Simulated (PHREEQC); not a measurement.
PHREEQC input (Pitzer model, pitzer.dat):

```
SOLUTION 1
  temp 25
  units mol/kgw
  pH 7 charge
  Cl 0.0549
  Ca 0.023
  K 0.0051
  Mg 0.0019
END
```

Output (species under 1e-10 mol/kgw left out):

```
Initial solution 1.

-----------------------------Solution composition------------------------------

	Elements           Molality       Moles

	Ca                2.300e-02   2.300e-02
	Cl                5.490e-02   5.490e-02
	K                 5.100e-03   5.100e-03
	Mg                1.900e-03   1.900e-03

----------------------------Description of solution----------------------------

                                       pH  =   6.945      Charge balance
                                       pe  =   4.000
    Specific Conductance (µS/cm,  25°C)  = 5967
                        Density (g/cm³)  =   0.99954
                               Volume (L)  =   1.00358
                        Activity of water  =   0.999
                 Ionic strength (mol/kgw)  =   7.980e-02
                       Mass of water (kg)  =   1.000e+00
                 Total alkalinity (eq/kg)  =   1.716e-17
                       Temperature (°C)  =  25.00
                  Electrical balance (eq)  =   1.958e-15
 Percent error, 100*(Cat-|An|)/(Cat+|An|)  =   0.00
                               Iterations  =   6
                         Gamma iterations  =   3
                      Osmotic coefficient  =   0.88380
                         Density of water  =   0.99704
                                  Total H  = 1.110124e+02
                                  Total O  = 5.550622e+01

----------------------------Distribution of species----------------------------

                                                    MacInnes  MacInnes
                                MacInnes       Log       Log       Log    mole V
   Species          Molality    Activity  Molality  Activity     Gamma  cm³/mol

   H+              1.409e-07   1.136e-07    -6.851    -6.945    -0.093      0.00
   OH-             1.283e-07   8.897e-08    -6.892    -7.051    -0.159     -3.78
   H2O             5.551e+01   9.986e-01     1.744    -0.001     0.000     18.07
Ca            2.300e-02
   Ca+2            2.300e-02   9.426e-03    -1.638    -2.026    -0.387    -17.50
Cl            5.490e-02
   Cl-             5.490e-02   4.303e-02    -1.260    -1.366    -0.106     18.31
K             5.100e-03
   K+              5.100e-03   4.011e-03    -2.292    -2.397    -0.104      9.21
Mg            1.900e-03
   Mg+2            1.900e-03   7.987e-04    -2.721    -3.098    -0.376    -21.20
   MgOH+           1.262e-08   1.090e-08    -7.899    -7.963    -0.064     (0)

------------------------------Saturation indices-------------------------------

  Phase               SI** log IAP   log K(298 K,   1 atm)

  Bischofite      -10.43     -5.83    4.59  MgCl2:6H2O
  Brucite          -6.32    -17.20  -10.88  Mg(OH)2
  Carnallite      -14.02     -9.60    4.42  KMgCl3:6H2O
  H2O(g)           -1.50     -0.00    1.50  H2O
  MgCl2_2H2O      -20.39     -5.83   14.56  MgCl2:2H2O
  MgCl2_4H2O      -12.81     -5.83    6.98  MgCl2:4H2O
  Portlandite     -10.94    -16.13   -5.19  Ca(OH)2
  Sylvite          -4.66     -3.76    0.90  KCl

**For a gas, SI = log10(fugacity). Fugacity = pressure * phi / 1 atm.
  For ideal gases, phi = 1.
```

Precipitation was switched off in this run. Rows of some solids may be left out of the saturation table. The pe isn't typed and stays at its default of 4, so the indices of metals, sulfur and redox gases mean little.
